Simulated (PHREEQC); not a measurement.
Solution (25 °C): 0.0085 mol H3AsO3 and 0.21 mol NaHCO3 per kg of water. Closed to the air; pH follows from the charge balance.

All values are PHREEQC results (ion-association model, wateq4f.dat), not measurements.

Precipitation was switched off in this run.

Q: Order these C species by the share of C that they hold, largest first: NaCO3-, NaHCO3, CO2, HCO3-, CO3-2.

A: HCO3- (91 %), NaHCO3 (5.3 %), CO2 (1.9 %), NaCO3- (0.88 %), CO3-2 (0.78 %)

The pH is 7.88 and the ionic strength 0.199 mol/kgw.
